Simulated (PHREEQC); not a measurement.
PHREEQC input (ion-association model, wateq4f.dat):

```
SOLUTION 1
  temp 23
  units mmol/kgw
  pH 7 charge
  F 4.48
  Na 0.28
  S(6) 0.29
END
```

Output (species under 1e-08 mol/kgw left out):

```
Initial solution 1.

-----------------------------Solution composition------------------------------

	Elements           Molality       Moles

	F                 4.480e-03   4.480e-03
	Na                2.800e-04   2.800e-04
	S(6)              2.900e-04   2.900e-04

----------------------------Description of solution----------------------------

                                       pH  =   2.799      Charge balance
                                       pe  =   4.000
                        Activity of water  =   1.000
                 Ionic strength (mol/kgw)  =   2.203e-03
                       Mass of water (kg)  =   1.000e+00
                 Total alkalinity (eq/kg)  =  -4.780e-03
                       Temperature (°C)  =  23.00
                  Electrical balance (eq)  =  -1.250e-15
 Percent error, 100*(Cat-|An|)/(Cat+|An|)  =  -0.00
                               Iterations  =   7
                                  Total H  = 1.110172e+02
                                  Total O  = 5.550738e+01

----------------------------Distribution of species----------------------------

                                               Log       Log       Log    mole V
   Species          Molality    Activity  Molality  Activity     Gamma  cm³/mol

   H+              1.666e-03   1.588e-03    -2.778    -2.799    -0.021      0.00
   H2O             5.551e+01   9.999e-01     1.744    -0.000     0.000     18.06
F             4.480e-03
   HF              3.014e-03   3.016e-03    -2.521    -2.521     0.000     (0)
   F-              1.383e-03   1.313e-03    -2.859    -2.882    -0.023     (0)
   H2F2            2.545e-05   2.547e-05    -4.594    -4.594     0.000     (0)
   HF2-            1.575e-05   1.495e-05    -4.803    -4.825    -0.023     (0)
   NaF             2.005e-07   2.006e-07    -6.698    -6.698     0.000     (0)
Na            2.800e-04
   Na+             2.795e-04   2.655e-04    -3.554    -3.576    -0.022     (0)
   NaSO4-          2.897e-07   2.754e-07    -6.538    -6.560    -0.022     (0)
   NaF             2.005e-07   2.006e-07    -6.698    -6.698     0.000     (0)
S(6)          2.900e-04
   SO4-2           2.571e-04   2.096e-04    -3.590    -3.679    -0.089     (0)
   HSO4-           3.262e-05   3.099e-05    -4.487    -4.509    -0.022     (0)
   NaSO4-          2.897e-07   2.754e-07    -6.538    -6.560    -0.022     (0)

------------------------------Saturation indices-------------------------------

  Phase               SI** log IAP   log K(296 K,   1 atm)

  H2(g)           -13.60    -16.74   -3.14  H2
  H2O(g)           -1.56     -0.00    1.56  H2O
  Mirabilite       -9.62    -10.83   -1.21  Na2SO4:10H2O
  O2(g)           -56.67    -59.55   -2.88  O2
  Thenardite      -10.65    -10.83   -0.18  Na2SO4

**For a gas, SI = log10(fugacity). Fugacity = pressure * phi / 1 atm.
  For ideal gases, phi = 1.
```

No solid was allowed to form. Rows of some solids may be left out of the saturation table. The pe isn't typed and stays at its default of 4, so the indices of metals, sulfur and redox gases mean little.
